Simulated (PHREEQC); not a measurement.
PHREEQC input (ion-association model, wateq4f.dat):

```
SOLUTION 1
  temp 25
  units mol/kgw
  pH 7 charge
  K 0.00216
  S(6) 0.048
  Cu(2) 0.048
END
```

Output (species under 1e-08 mol/kgw left out):

```
Initial solution 1.

-----------------------------Solution composition------------------------------

	Elements           Molality       Moles

	Cu(2)             4.800e-02   4.800e-02
	K                 2.160e-03   2.160e-03
	S(6)              4.800e-02   4.800e-02

----------------------------Description of solution----------------------------

                                       pH  =   5.467      Charge balance
                                       pe  =   4.000
                        Activity of water  =   0.999
                 Ionic strength (mol/kgw)  =   1.104e-01
                       Mass of water (kg)  =   1.000e+00
                 Total alkalinity (eq/kg)  =   2.160e-03
                       Temperature (°C)  =  25.00
                  Electrical balance (eq)  =   1.308e-13
 Percent error, 100*(Cat-|An|)/(Cat+|An|)  =   0.00
                               Iterations  =  10
                                  Total H  = 1.110146e+02
                                  Total O  = 5.570039e+01

----------------------------Distribution of species----------------------------

                                               Log       Log       Log    mole V
   Species          Molality    Activity  Molality  Activity     Gamma  cm³/mol

   H+              4.150e-06   3.408e-06    -5.382    -5.467    -0.085      0.00
   H2O             5.551e+01   9.987e-01     1.744    -0.001     0.000     18.07
Cu(2)         4.800e-02
   Cu+2            2.580e-02   1.005e-02    -1.588    -1.998    -0.410     (0)
   CuSO4           2.005e-02   2.057e-02    -1.698    -1.687     0.011     (0)
   Cu2(OH)2+2      1.047e-03   3.792e-04    -2.980    -3.421    -0.441     (0)
   CuOH+           3.862e-05   2.944e-05    -4.413    -4.531    -0.118     (0)
   Cu(OH)2         1.757e-05   1.802e-05    -4.755    -4.744     0.011     (0)
K             2.160e-03
   K+              2.022e-03   1.531e-03    -2.694    -2.815    -0.121     (0)
   KSO4-           1.378e-04   1.078e-04    -3.861    -3.967    -0.107     (0)
S(6)          4.800e-02
   SO4-2           2.781e-02   1.003e-02    -1.556    -1.999    -0.443     (0)
   CuSO4           2.005e-02   2.057e-02    -1.698    -1.687     0.011     (0)
   KSO4-           1.378e-04   1.078e-04    -3.861    -3.967    -0.107     (0)
   HSO4-           4.316e-06   3.323e-06    -5.365    -5.479    -0.114     (0)

------------------------------Saturation indices-------------------------------

  Phase               SI** log IAP   log K(298 K,   1 atm)

  Antlerite         5.58     13.87    8.29  Cu3(OH)4SO4
  Brochantite       7.47     22.81   15.34  Cu4(OH)6SO4
  Chalcanthite     -1.36     -4.00   -2.64  CuSO4:5H2O
  Cu(OH)2           0.30      8.94    8.64  Cu(OH)2
  CuOCuSO4         -6.59      4.94   11.53  CuO:CuSO4
  CuSO4            -7.01     -4.00    3.01  CuSO4
  H2(g)           -18.93    -22.08   -3.15  H2
  H2O(g)           -1.51     -0.00    1.51  H2O
  Langite           6.02     22.81   16.79  Cu4(OH)6SO4:H2O
  O2(g)           -45.32    -48.21   -2.89  O2
  Tenorite          1.32      8.94    7.62  CuO

**For a gas, SI = log10(fugacity). Fugacity = pressure * phi / 1 atm.
  For ideal gases, phi = 1.
```

Precipitation was switched off in this run. Saturation is exceeded, for instance for Brochantite, Antlerite; the values hold only as long as no solid forms. Species that the database lacks are ignored. Rows of some solids may be left out of the saturation table. The pe isn't typed and stays at its default of 4, so the indices of metals, sulfur and redox gases mean little.
